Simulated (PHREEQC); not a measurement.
Dissolve 0.017 mol CdSO4 and 0.00038 mol NaCl per kg of water at 20 °C. Closed to the air; pH follows from the charge balance.

Model: ion-association model, wateq4f.dat, run in PHREEQC.

Question: Give the saturation index SI = log(IAP/K) of Cd(OH)2 (Cd(OH)2), CdOHCl (CdOHCl), before anything precipitates. Which could form?

Answer: Cd(OH)2 -3.36; CdOHCl -3.29. All of them are undersaturated. (pH 6.30.)
